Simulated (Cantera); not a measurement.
Cantera with NASA thermochemical tables; ideal gases at 1 bar, condensed phases pure. Values are per mole of reaction as written; species without (g) are pure solids or liquids, kept so even where they would boil at 1 bar.

3 OH(g) + CrN = O₃(g) + NH₃(g) + Cr

```json
[
 {"T (K)": "300", "ΔH° (kJ)": "95.0", "ΔS° (J/K)": "-133.3", "ΔG° (kJ)": "135.0", "log10 K": "-23.51"},
 {"T (K)": "575", "ΔH° (kJ)": "?", "ΔS° (J/K)": "?", "ΔG° (kJ)": "?", "log10 K": "?"},
 {"T (K)": "725", "ΔH° (kJ)": "85.5", "ΔS° (J/K)": "-155.2", "ΔG° (kJ)": "198.0", "log10 K": "-14.27"},
 {"T (K)": "875", "ΔH° (kJ)": "84.4", "ΔS° (J/K)": "-156.6", "ΔG° (kJ)": "221.4", "log10 K": "-13.22"},
 {"T (K)": "1025", "ΔH° (kJ)": "84.0", "ΔS° (J/K)": "-157.0", "ΔG° (kJ)": "245.0", "log10 K": "-12.48"},
 {"T (K)": "1175", "ΔH° (kJ)": "84.1", "ΔS° (J/K)": "-157.0", "ΔG° (kJ)": "268.5", "log10 K": "-11.94"},
 {"T (K)": "1325", "ΔH° (kJ)": "84.6", "ΔS° (J/K)": "-156.6", "ΔG° (kJ)": "292.0", "log10 K": "-11.51"},
 {"T (K)": "1475", "ΔH° (kJ)": "85.7", "ΔS° (J/K)": "-155.8", "ΔG° (kJ)": "315.5", "log10 K": "-11.17"},
 {"T (K)": "1625", "ΔH° (kJ)": "?", "ΔS° (J/K)": "?", "ΔG° (kJ)": "?", "log10 K": "?"},
 {"T (K)": "1775", "ΔH° (kJ)": "?", "ΔS° (J/K)": "?", "ΔG° (kJ)": "?", "log10 K": "?"}
]
```

### Question
What belongs in the gaps?

### Answer

- 575, ΔH° (kJ): 87.4
- 575, ΔS° (J/K): -152.2
- 575, ΔG° (kJ): 174.9
- 575, log10 K: -15.89
- 1625, ΔH° (kJ): 87.5
- 1625, ΔS° (J/K): -154.6
- 1625, ΔG° (kJ): 338.7
- 1625, log10 K: -10.89
- 1775, ΔH° (kJ): 90.1
- 1775, ΔS° (J/K): -153.1
- 1775, ΔG° (kJ): 361.8
- 1775, log10 K: -10.65
